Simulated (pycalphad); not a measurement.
CALPHAD calculation (pycalphad, COST 507 light-alloy database (1999)), 1 atm. These are 1990s assessments: newer ones move some temperatures and phases. Phase fractions are per mole of atoms.

Problem. Give the equilibrium state of Hf-0.8477B (wt.%) at 1027 °C.

Solution. hcp, fraction 0.755, with 0.01 B wt.%; BM, fraction 0.245, with 5.7 B wt.%.

Problem. Give the equilibrium state of Hf-0.8477B (wt.%) at 1927 °C.

Solution. 
```
T = 2200.00 K, P = 101325 Pa, N = 1 mol of atoms
G = -174605 J/mol, H = 76606 J/mol, S = 114.19 J/(mol K)  (SER reference)
chemical potentials (J/mol): Hf -168542, B -217557
phase             fraction      x(Hf)       x(B)
LIQUID              0.9020     0.8638     0.1362
BCC_A2              0.0980     0.9918     0.0082
```

Database names, with the compositions (at.%) that they take in these runs: BM: Hf 50 B 50. BCC_A2 is bcc.
